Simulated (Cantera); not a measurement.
Cantera run:

```python
import numpy as np
import cantera as ct

gas_names = """
    CH4 SiHCL3 SiH3 CL CHCL3 HCL Si2C C3H8 CL2
""".split()
cond_names = """
    Si(cr) Si(L)
""".split()


# ... load() reads the species with a 1 bar reference pressure and builds the phases ...
species = {s.name: s for s in load("nasa_gas.yaml", gas_names) + load("nasa_condensed.yaml", cond_names)}
# Each term lists the table entries of one substance; the one whose range holds T is used.
reactions = {
    '2 CH4(g) + 3 SiHCl3(g) = 3 SiH3(g) + 3 Cl(g) + 2 CHCl3(g)':
        [(-2, ['CH4']), (-3, ['SiHCL3']), (3, ['SiH3']), (3, ['CL']), (2, ['CHCL3'])],
    '8 HCl(g) + 3 Si2C(g) = 6 Si + C3H8(g) + 4 Cl2(g)':
        [(-8, ['HCL']), (-3, ['Si2C']), (6, ['Si(cr)', 'Si(L)']), (1, ['C3H8']), (4, ['CL2'])],
}


def pick(names, T):
    return next(species[n] for n in names if species[n].thermo.min_temp <= T <= species[n].thermo.max_temp)


results = []
for label, terms in reactions.items():
    print(label)
    print("     T/K   dH/kJ  dS/(J/K)   dG/kJ   log10 K")
    for T in [300, 1650, 1850, 2050, 2250, 2450, 2650, 2850]:
        used = [(nu, pick(names, T)) for nu, names in terms]
        dH = sum(nu * s.thermo.h(T) for nu, s in used) / 1e6
        dS = sum(nu * s.thermo.s(T) for nu, s in used) / 1e3
        dG = dH - T * dS / 1e3
        logK = -dG * 1e6 / (ct.gas_constant * T * np.log(10))
        results.append((label, T, dH, dS, dG, logK, [s.name for _, s in used]))
        print(f"{T:8g} {dH:8.1f} {dS:8.1f} {dG:8.1f} {logK:8.2f}")
```

Result:

```
2 CH4(g) + 3 SiHCl3(g) = 3 SiH3(g) + 3 Cl(g) + 2 CHCl3(g)
     T/K   dH/kJ  dS/(J/K)   dG/kJ   log10 K
     300   2424.1    422.6   2297.3  -399.99
    1650   2439.6    446.8   1702.4   -53.89
    1850   2438.4    446.1   1613.1   -45.55
    2050   2436.4    445.1   1524.0   -38.83
    2250   2433.7    443.8   1435.1   -33.32
    2450   2430.2    442.4   1346.5   -28.71
    2650   2426.2    440.8   1258.2   -24.80
    2850   2421.6    439.1   1170.2   -21.45
8 HCl(g) + 3 Si2C(g) = 6 Si + C3H8(g) + 4 Cl2(g)
     T/K   dH/kJ  dS/(J/K)   dG/kJ   log10 K
     300   -973.0   -946.9   -688.9   119.95
    1650   -915.4   -901.5    572.1   -18.11
    1850   -600.2   -715.3    723.0   -20.41
    2050   -586.5   -708.2    865.4   -22.05
    2250   -572.7   -701.8   1006.4   -23.36
    2450   -558.9   -695.9   1146.1   -24.44
    2650   -545.2   -690.6   1284.8   -25.32
    2850   -531.7   -685.7   1422.4   -26.07
```

Cantera with NASA thermochemical tables; ideal gases at 1 bar, condensed phases pure. Condensed species are held in their standard states even where they would react or evaporate.
